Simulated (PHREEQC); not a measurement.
Part of a PHREEQC output (Pitzer model, pitzer.dat) (species under 1e-09 mol/kgw left out):

```
Initial solution 1.

-----------------------------Solution composition------------------------------

	Elements           Molality       Moles

	C(4)              3.600e-01   3.600e-01
	Na                3.600e-01   3.600e-01

----------------------------Description of solution----------------------------

                                       pH  =   7.931      Charge balance
                                       pe  =   4.000
    Specific Conductance (µS/cm,  20°C)  = 22437
                        Density (g/cm³)  =   1.01942
                               Volume (L)  =   1.01050
                        Activity of water  =   0.989
                 Ionic strength (mol/kgw)  =   3.664e-01
                       Mass of water (kg)  =   1.000e+00
                 Total alkalinity (eq/kg)  =   3.600e-01
                       Total CO2 (mol/kg)  =   3.600e-01
                       Temperature (°C)  =  20.00
                  Electrical balance (eq)  =  -9.748e-12
 Percent error, 100*(Cat-|An|)/(Cat+|An|)  =  -0.00
                               Iterations  =  11
                         Gamma iterations  =   3
                      Osmotic coefficient  =   0.85965
                         Density of water  =   0.99820
                                  Total H  = 1.113595e+02
                                  Total O  = 5.657977e+01

----------------------------Distribution of species----------------------------

                                                    MacInnes  MacInnes
                                MacInnes       Log       Log       Log    mole V
   Species          Molality    Activity  Molality  Activity     Gamma  cm³/mol

   OH-             8.744e-07   5.774e-07    -6.058    -6.239    -0.180     -3.41
   H+              2.157e-08   1.173e-08    -7.666    -7.931    -0.265      0.00
   H2O             5.551e+01   9.889e-01     1.744    -0.005     0.000     18.05
C(4)          3.600e-01
   HCO3-           3.471e-01   2.458e-01    -0.460    -0.609    -0.150     25.50
   CO2             6.449e-03   6.855e-03    -2.191    -2.164     0.027     34.19
   CO3-2           6.448e-03   8.619e-04    -2.191    -3.065    -0.874     -2.00
Na            3.600e-01
   Na+             3.600e-01   2.373e-01    -0.444    -0.625    -0.181     -1.00

------------------------------Saturation indices-------------------------------

  Phase               SI** log IAP   log K(293 K,   1 atm)

  CO2(g)           -0.76     -2.16   -1.41  CO2
  H2O(g)           -1.64     -0.00    1.63  H2O
  Nahcolite        -0.88    -11.62  -10.74  NaHCO3
  Natron           -3.54     -4.36   -0.82  Na2CO3:10H2O
  Trona            -4.56    -15.94  -11.38  Na3H(CO3)2:2H2O

**For a gas, SI = log10(fugacity). Fugacity = pressure * phi / 1 atm.
  For ideal gases, phi = 1.
```

Problem. What share of the C does its main species hold, and what mean charge does dissolved C carry?

Solution. HCO3- holds 96 % of the C; over all its species the charge per C is -1.00.

This is a speciation only: nothing precipitates in the calculation. Rows of some solids may be left out of the saturation table. The pe isn't typed and stays at its default of 4, so the indices of metals, sulfur and redox gases mean little.
